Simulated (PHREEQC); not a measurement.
PHREEQC input (ion-association model, wateq4f.dat):

```
SOLUTION_MASTER_SPECIES
  Tma  Tma+  0  Tma  74.145  # tetramethylammonium, taken as a free cation
  Amm  AmmH+  0  AmmH  17.031  # ammonia with no redox link, constants of NH4+
SOLUTION_SPECIES
  Tma+ = Tma+
    -log_k 0
    -gamma 4.0 0
  PO4-3 + 3H+ = H3PO4  # constants of phreeqc.dat
    -log_k 21.721
    -delta_h -10.1 kJ
  AmmH+ = AmmH+
    -log_k 0
  AmmH+ = Amm + H+
    -log_k -9.252
    -delta_h 12.48 kcal
    -analytic 0.6322 -0.001225 -2835.76
    -gamma 2.5 0.0
  AmmH+ + SO4-2 = AmmHSO4-
    -log_k 1.11
    -gamma 5.0 0.0
PHASES
  Amm(g)
    Amm = Amm
    -log_k 1.770
    -delta_h -8.170 kcal
EXCHANGE_SPECIES
  AmmH+ + X- = AmmHX
    -log_k 0.6
SOLUTION 1
  temp 20
  units mmol/kgw
  pH 7 charge
  Tma 4.2
  Si 0.001
  C(4) 0.68
  K 1.36
SOLUTION 2
  temp 20
  units mmol/kgw
  pH 7 charge
  F 12.092
  Amm 5.964
  Si 0.082
  P 2.4
  Cl 0.052
END
SELECTED_OUTPUT 1
  -reset false
  -pH true
  -pe true
  -ionic_strength true
  -water true
  -totals Amm C Cl F K P Si Tma C(-4) C(4)
  -molalities H+ CO3-2 Cl- F- K+ PO4-3 H4SiO4 H3SiO4- H2SiO4-2 HPO4-2
    H2PO4- KHPO4- CO2 HCO3- O2 OH- SiF6-2 HF HF2- H2F2
    AmmH+ Amm Tma+ H3PO4
  -equilibrium_phases SiO2(a)
PRINT
  -reset false
MIX 1
  1 1
  2 0
EQUILIBRIUM_PHASES 1
  SiO2(a) 0 0
  O2(g) -0.68 10
END
# ... the last block is repeated for the other 20 points of share of solution B
```

Selected output (columns that matter, 21 of 21 rows; share of solution B added in front):

```
share of solution B	pH	mu	Amm	C	Cl	F	K	P	Si	Tma	m_H+	m_CO3-2	m_Cl-	m_F-
0	11.757	0.0062185	0	0.00068	0	0	0.00136	0	1e-06	0.0042	1.885e-12	0.00065852	0	0
0.05	11.629	0.0060718	0.0002982	0.00064599	2.6e-06	0.00060459	0.001292	0.00012	5.0499e-06	0.0039899	2.5278e-12	0.00061883	2.6e-06	0.00060459
0.1	11.452	0.005893	0.00059638	0.00061198	5.1998e-06	0.0012092	0.001224	0.00023999	9.0997e-06	0.0037799	3.8014e-12	0.00057395	5.1998e-06	0.0012092
0.15	11.162	0.0056707	0.00089456	0.00057797	7.7997e-06	0.0018137	0.0011559	0.00035998	1.3149e-05	0.0035698	7.3919e-12	0.0005117	7.7997e-06	0.0018137
0.2	10.514	0.0053803	0.0011927	0.00054397	1.0399e-05	0.0024183	0.0010879	0.00047997	1.7199e-05	0.0033598	3.2879e-11	0.00034426	1.0399e-05	0.0024183
0.25	9.5115	0.0055222	0.0014909	0.00050997	1.2999e-05	0.0030228	0.0010199	0.00059997	2.1249e-05	0.0031498	3.3062e-10	7.4805e-05	1.2999e-05	0.0030228
0.3	8.404	0.0062186	0.0017891	0.00047598	1.5599e-05	0.0036274	0.00095195	0.00071996	2.5299e-05	0.0029398	4.2499e-09	6.3299e-06	1.5599e-05	0.0036274
0.35	6.8093	0.005974	0.0020873	0.00044198	1.8199e-05	0.004232	0.00088396	0.00083996	2.9349e-05	0.0027299	1.6693e-07	1.1311e-07	1.8199e-05	0.0042311
0.4	4.813	0.0057426	0.0023855	0.00040798	2.0799e-05	0.0048366	0.00081596	0.00095995	3.3398e-05	0.0025199	1.6533e-05	4.0024e-11	2.0799e-05	0.0047409
0.45	4.0118	0.0058718	0.0026837	0.00037398	2.3399e-05	0.0054411	0.00074796	0.0010799	3.7448e-05	0.0023099	0.00010466	9.4209e-13	2.3399e-05	0.0046941
0.5	3.7295	0.0060028	0.0029819	0.00033999	2.5999e-05	0.0060457	0.00067997	0.0011999	4.1498e-05	0.0020999	0.00020065	2.3456e-13	2.5999e-05	0.0046644
0.55	3.5528	0.0061291	0.0032801	0.00030599	2.8599e-05	0.0066503	0.00061198	0.0013199	4.5548e-05	0.0018899	0.00030157	9.3916e-14	2.8599e-05	0.0046611
0.6	3.4279	0.0062543	0.0035783	0.00027199	3.1199e-05	0.0072549	0.00054398	0.0014399	4.9598e-05	0.0016799	0.0004023	4.7121e-14	3.1199e-05	0.0046616
0.65	3.3317	0.0063786	0.0038765	0.00023799	3.3799e-05	0.0078596	0.00047599	0.00156	5.3648e-05	0.00147	0.00050233	2.6558e-14	3.3799e-05	0.0046638
0.7	3.2537	0.0065021	0.0041747	0.00020399	3.6399e-05	0.0084642	0.00040799	0.00168	5.7698e-05	0.00126	0.00060156	1.5938e-14	3.6399e-05	0.0046673
0.75	3.1881	0.0066248	0.0044729	0.00017	3.8999e-05	0.0090688	0.00033999	0.0018	6.1749e-05	0.00105	0.00069995	9.8496e-15	3.8999e-05	0.0046719
0.8	3.1317	0.0067465	0.0047711	0.000136	4.1599e-05	0.0096734	0.000272	0.00192	6.5799e-05	0.00083999	0.00079746	6.094e-15	4.1599e-05	0.0046773
0.85	3.0823	0.0068674	0.0050693	0.000102	4.4199e-05	0.010278	0.000204	0.00204	6.9849e-05	0.00062999	0.00089409	3.6498e-15	4.4199e-05	0.0046836
0.9	3.0384	0.0069874	0.0053676	6.7999e-05	4.68e-05	0.010883	0.000136	0.00216	7.3899e-05	0.00042	0.00098983	1.9926e-15	4.68e-05	0.0046907
0.95	2.9989	0.0071065	0.0056658	3.4e-05	4.94e-05	0.011487	6.8e-05	0.00228	7.795e-05	0.00021	0.0010847	8.3273e-16	4.94e-05	0.0046984
1	2.963	0.0072248	0.005964	0	5.2e-05	0.012092	0	0.0024	8.2e-05	0	0.0011786	0	5.2e-05	0.0047066
```

Species that the database lacks are ignored. (CH3)4N+ isn't in the database: it is added as a free cation with an ion size of 4 Å. H3PO4, which wateq4f.dat lacks, is added to it with the constant of phreeqc.dat. SiF6-2 is the database's only silicon fluoride.
